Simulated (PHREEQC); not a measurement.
Part of a PHREEQC output (Pitzer model, pitzer.dat) (species under 1e-09 mol/kgw left out):

```
Initial solution 1.

-----------------------------Solution composition------------------------------

	Elements           Molality       Moles

	Ba                2.200e-01   2.200e-01
	C(4)              3.119e-04   3.119e-04  Equilibrium with CO2(g)
	Cl                1.600e+00   1.600e+00
	K                 6.000e-01   6.000e-01
	Mg                2.800e-01   2.800e-01

----------------------------Description of solution----------------------------

                                       pH  =   4.703      Charge balance
                                       pe  =   4.000
    Specific Conductance (µS/cm,  25°C)  = 102514
                        Density (g/cm³)  =   1.08200
                               Volume (L)  =   1.03255
                        Activity of water  =   0.954
                 Ionic strength (mol/kgw)  =   2.100e+00
                       Mass of water (kg)  =   1.000e+00
                 Total alkalinity (eq/kg)  =  -4.476e-16
                       Total CO2 (mol/kg)  =   3.119e-04
                       Temperature (°C)  =  25.00
                  Electrical balance (eq)  =   1.427e-10
 Percent error, 100*(Cat-|An|)/(Cat+|An|)  =   0.00
                               Iterations  =  24
                         Gamma iterations  =   5
                      Osmotic coefficient  =   0.95798
                         Density of water  =   0.99704
                                  Total H  = 1.110125e+02
                                  Total O  = 5.550686e+01

----------------------------Distribution of species----------------------------

                                                    MacInnes  MacInnes
                                MacInnes       Log       Log       Log    mole V
   Species          Molality    Activity  Molality  Activity     Gamma  cm³/mol

   H+              1.835e-05   1.982e-05    -4.736    -4.703     0.034      0.00
   OH-             1.384e-09   4.874e-10    -8.859    -9.312    -0.453     -0.48
   H2O             5.551e+01   9.545e-01     1.744    -0.020     0.000     18.07
Ba            2.200e-01
   Ba+2            2.200e-01   5.551e-02    -0.658    -1.256    -0.598     -9.52
C(4)          3.119e-04
   CO2             2.935e-04   3.403e-04    -3.532    -3.468     0.064     34.43
   HCO3-           1.834e-05   7.464e-06    -4.737    -5.127    -0.390     29.56
   MgCO3           1.343e-09   1.343e-09    -8.872    -8.872     0.000    -17.09
   CO3-2           1.289e-09   1.724e-11    -8.890   -10.763    -1.874      2.78
Cl            1.600e+00
   Cl-             1.600e+00   9.162e-01     0.204    -0.038    -0.242     19.32
K             6.000e-01
   K+              6.000e-01   3.849e-01    -0.222    -0.415    -0.193     10.38
Mg            2.800e-01
   Mg+2            2.800e-01   9.192e-02    -0.553    -1.037    -0.484    -19.56
   MgOH+           7.088e-09   6.871e-09    -8.149    -8.163    -0.014     (0)
   MgCO3           1.343e-09   1.343e-09    -8.872    -8.872     0.000    -17.09

------------------------------Saturation indices-------------------------------

  Phase               SI** log IAP   log K(298 K,   1 atm)

  Bischofite       -5.83     -1.23    4.59  MgCl2:6H2O
  Brucite          -8.78    -19.66  -10.88  Mg(OH)2
  Carnallite       -6.11     -1.69    4.42  KMgCl3:6H2O
  CO2(g)           -2.00     -3.47   -1.47  CO2	 Pressure   0.0 atm, phi 1.000
  H2O(g)           -1.52     -0.02    1.50  H2O
  Kalicinite       -5.94    -15.88   -9.94  KHCO3
  Magnesite        -3.97    -11.80   -7.83  MgCO3
  MgCl2_2H2O      -15.71     -1.15   14.56  MgCl2:2H2O
  MgCl2_4H2O       -8.17     -1.19    6.98  MgCl2:4H2O
  Sylvite          -1.35     -0.45    0.90  KCl

**For a gas, SI = log10(fugacity). Fugacity = pressure * phi / 1 atm.
  For ideal gases, phi = 1.
```

**Question.** What share of the C does its main species hold, and what mean charge does dissolved C carry?

**Answer.** CO2 holds 94 % of the C; over all its species the charge per C is -0.06.

No solid was allowed to form. Species that the database lacks are ignored. In brines, pH and single-ion activities rest on the MacInnes convention. Rows of some solids may be left out of the saturation table. The pe isn't typed and stays at its default of 4, so the indices of metals, sulfur and redox gases mean little.
